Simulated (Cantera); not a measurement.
Predominance diagram of Zr at 800 K against the partial pressures of O₂ and N₂ (log10, bar). Source: NASA polynomial tables (part measured, part estimated), evaluated in Cantera. Candidates: Zr(α), ZrN(s), ZrO₂(monoclinic). Only these pure phases compete in this equilibrium. ZrN: taken at fixed stoichiometry.

**Question.** Which phase is stable at these pairs, and which metal-bearing vapour leads over it? (-2.7, -5.2); (-26.9, -2.6); (-2.7, -10.5); (-43, -13.1); (-37.6, -5.2); (0, -10.5); (-34.9, -15.8)

**Answer.** 
```json
[
 {"log p(O₂)": "-2.7", "log p(N₂)": "-5.2", "phase": "ZrO₂(monoclinic)", "chief vapour": "ZrO₂", "log p (bar)": "-41.6"},
 {"log p(O₂)": "-26.9", "log p(N₂)": "-2.6", "phase": "ZrO₂(monoclinic)", "chief vapour": "ZrO₂", "log p (bar)": "-41.6"},
 {"log p(O₂)": "-2.7", "log p(N₂)": "-10.5", "phase": "ZrO₂(monoclinic)", "chief vapour": "ZrO₂", "log p (bar)": "-41.6"},
 {"log p(O₂)": "-43", "log p(N₂)": "-13.1", "phase": "ZrO₂(monoclinic)", "chief vapour": "ZrO", "log p (bar)": "-41.1"},
 {"log p(O₂)": "-37.6", "log p(N₂)": "-5.2", "phase": "ZrO₂(monoclinic)", "chief vapour": "ZrO₂", "log p (bar)": "-41.6"},
 {"log p(O₂)": "0", "log p(N₂)": "-10.5", "phase": "ZrO₂(monoclinic)", "chief vapour": "ZrO₂", "log p (bar)": "-41.6"},
 {"log p(O₂)": "-34.9", "log p(N₂)": "-15.8", "phase": "ZrO₂(monoclinic)", "chief vapour": "ZrO₂", "log p (bar)": "-41.6"}
]
```
